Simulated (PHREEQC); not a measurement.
Solution (10 °C): 0.00032 mol/kgw NaOH and 0.000102 mol/kgw K2SiO3. Closed to the air; pH follows from the charge balance.

Equilibrium calculation in PHREEQC: ion-association model, phreeqc.dat.

### Question
Give the saturation index SI = log(IAP/K) of Chalcedony (SiO2), SiO2(a) (SiO2), Quartz (SiO2), before anything precipitates. Which could form?

### Answer
Chalcedony -1.38; SiO2(a) -2.27; Quartz -0.90. All of them are undersaturated. (pH 11.15.)

At this temperature some constants are extrapolated from 25 °C, and those without enthalpy data are left unchanged.
